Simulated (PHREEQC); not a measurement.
PHREEQC input (ion-association model, wateq4f.dat):

```
SOLUTION_MASTER_SPECIES
  Tma  Tma+  0  Tma  74.145  # tetramethylammonium, taken as a free cation
SOLUTION_SPECIES
  Tma+ = Tma+
    -log_k 0
    -gamma 4.0 0
SOLUTION 1
  temp 92
  units mol/kgw
  pH 7 charge
  Na 0.019
  Cl 0.0024
  Tma 0.0024
END
```

Output (species under 1e-10 mol/kgw left out):

```
Initial solution 1.

-----------------------------Solution composition------------------------------

	Elements           Molality       Moles

	Cl                2.400e-03   2.400e-03
	Na                1.900e-02   1.900e-02
	Tma               2.400e-03   2.400e-03

----------------------------Description of solution----------------------------

                                       pH  =  10.602      Charge balance
                                       pe  =   4.000
                        Activity of water  =   0.999
                 Ionic strength (mol/kgw)  =   2.140e-02
                       Mass of water (kg)  =   1.000e+00
                 Total alkalinity (eq/kg)  =   1.900e-02
                       Temperature (°C)  =  92.00
                  Electrical balance (eq)  =  -4.965e-15
 Percent error, 100*(Cat-|An|)/(Cat+|An|)  =  -0.00
                               Iterations  =  10
                                  Total H  = 1.110314e+02
                                  Total O  = 5.552522e+01

----------------------------Distribution of species----------------------------

                                               Log       Log       Log    mole V
   Species          Molality    Activity  Molality  Activity     Gamma  cm³/mol

   OH-             1.900e-02   1.605e-02    -1.721    -1.794    -0.073     (0)
   H2O             5.551e+01   9.993e-01     1.744    -0.000     0.000     18.69
Cl            2.400e-03
   Cl-             2.400e-03   2.029e-03    -2.620    -2.693    -0.073     (0)
Na            1.900e-02
   Na+             1.900e-02   1.617e-02    -1.721    -1.791    -0.070     (0)
O(0)          5.676e-10
   O2              2.838e-10   2.852e-10    -9.547    -9.545     0.002     (0)
Tma           2.400e-03
   Tma+            2.400e-03   2.035e-03    -2.620    -2.692    -0.072     (0)

------------------------------Saturation indices-------------------------------

  Phase               SI** log IAP   log K(365 K,   1 atm)

  H2(g)           -29.20    -32.59   -3.39  H2
  H2O(g)           -0.09     -0.00    0.09  H2O
  Halite           -6.19     -4.48    1.71  NaCl
  O2(g)            -6.43     -9.54   -3.11  O2

**For a gas, SI = log10(fugacity). Fugacity = pressure * phi / 1 atm.
  For ideal gases, phi = 1.
```

No solid was allowed to form. (CH3)4N+ isn't in the database: it is added as a free cation with an ion size of 4 Å. At this temperature some constants are extrapolated from 25 °C, and those without enthalpy data are left unchanged. Rows of some solids may be left out of the saturation table. The pe isn't typed and stays at its default of 4, so the indices of metals, sulfur and redox gases mean little. Solids whose constants lack an enthalpy keep their 25 °C log K in the table.
